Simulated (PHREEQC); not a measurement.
PHREEQC input (ion-association model, wateq4f.dat):

```
SOLUTION_SPECIES
  PO4-3 + 3H+ = H3PO4  # constants of phreeqc.dat
    -log_k 21.721
    -delta_h -10.1 kJ
SOLUTION 1
  temp 20
  units mol/kgw
  pH 7 charge
  P 0.140052
  Na 0.14
  K 0.016104
  Cl 0.016
END
```

Output:

```
Initial solution 1.

-----------------------------Solution composition------------------------------

	Elements           Molality       Moles

	Cl                1.600e-02   1.600e-02
	K                 1.610e-02   1.610e-02
	Na                1.400e-01   1.400e-01
	P                 1.401e-01   1.401e-01

----------------------------Description of solution----------------------------

                                       pH  =   4.447      Charge balance
                                       pe  =   4.000
                        Activity of water  =   0.995
                 Ionic strength (mol/kgw)  =   1.566e-01
                       Mass of water (kg)  =   1.000e+00
                 Total alkalinity (eq/kg)  =   5.200e-05
                       Temperature (°C)  =  20.00
                  Electrical balance (eq)  =   3.650e-14
 Percent error, 100*(Cat-|An|)/(Cat+|An|)  =   0.00
                               Iterations  =  12
                                  Total H  = 1.112925e+02
                                  Total O  = 5.606642e+01

----------------------------Distribution of species----------------------------

                                               Log       Log       Log    mole V
   Species          Molality    Activity  Molality  Activity     Gamma  cm³/mol

   H+              4.417e-05   3.571e-05    -4.355    -4.447    -0.092      0.00
   OH-             2.597e-10   1.891e-10    -9.586    -9.723    -0.138     (0)
   H2O             5.551e+01   9.947e-01     1.744    -0.002     0.000     18.05
Cl            1.600e-02
   Cl-             1.600e-02   1.172e-02    -1.796    -1.931    -0.135     (0)
H(0)          1.832e-20
   H2              9.159e-21   9.496e-21   -20.038   -20.022     0.016     (0)
K             1.610e-02
   K+              1.610e-02   1.179e-02    -1.793    -1.929    -0.135     (0)
   KHPO4-          5.397e-06   4.116e-06    -5.268    -5.386    -0.118     (0)
Na            1.400e-01
   Na+             1.400e-01   1.062e-01    -0.854    -0.974    -0.120     (0)
   NaHPO4-         4.860e-05   3.706e-05    -4.313    -4.431    -0.118     (0)
O(0)          0.000e+00
   O2              0.000e+00   0.000e+00   -53.996   -53.981     0.016     (0)
P             1.401e-01
   H2PO4-          1.389e-01   1.060e-01    -0.857    -0.975    -0.118     (0)
   HPO4-2          5.479e-04   1.791e-04    -3.261    -3.747    -0.486     (0)
   H3PO4           5.057e-04   5.243e-04    -3.296    -3.280     0.016     (0)
   NaHPO4-         4.860e-05   3.706e-05    -4.313    -4.431    -0.118     (0)
   KHPO4-          5.397e-06   4.116e-06    -5.268    -5.386    -0.118     (0)
   PO4-3           2.529e-11   2.042e-12   -10.597   -11.690    -1.093     (0)

------------------------------Saturation indices-------------------------------

  Phase               SI** log IAP   log K(293 K,   1 atm)

  H2(g)           -16.89    -20.02   -3.13  H2
  H2O(g)           -1.64     -0.00    1.64  H2O
  Halite           -4.48     -2.91    1.57  NaCl
  O2(g)           -51.13    -53.98   -2.85  O2

**For a gas, SI = log10(fugacity). Fugacity = pressure * phi / 1 atm.
  For ideal gases, phi = 1.
```

This is a speciation only: nothing precipitates in the calculation. H3PO4, which wateq4f.dat lacks, is added to it with the constant of phreeqc.dat. Rows of some solids may be left out of the saturation table. The pe isn't typed and stays at its default of 4, so the indices of metals, sulfur and redox gases mean little.
